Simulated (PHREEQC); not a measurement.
Brine (model solution)

Make-up at 19 °C: 0.78 mol/kgw LiCl, 0.34 mol/kgw Na2SO4 and 0.7 mol/kgw MgCl2. Closed to the air; pH follows from the charge balance.

The numbers come from PHREEQC with the Pitzer model, pitzer.dat.

Each row changes one thing in this solution. No solid was allowed to form.

| case | MgOH+ (mol/kgw) | SI of Bischofite (MgCl2:6H2O) | SI of Brucite (Mg(OH)2) |
|---|---|---|---|
| as made | 7.72e-7 | -5.05 | -5.38 |
| diluted 5-fold with water | 2.22e-7 | -7.31 | -5.31 |
| Na2SO4 left out | 4.12e-7 | -4.98 | -5.67 |
| LiCl from 0.78 to 0.702 mol/kgw | 7.60e-7 | -5.10 | -5.37 |
| LiCl from 0.78 to 0.858 mol/kgw | 7.84e-7 | -5.00 | -5.38 |

Complexes and solids missing from the database can't appear.
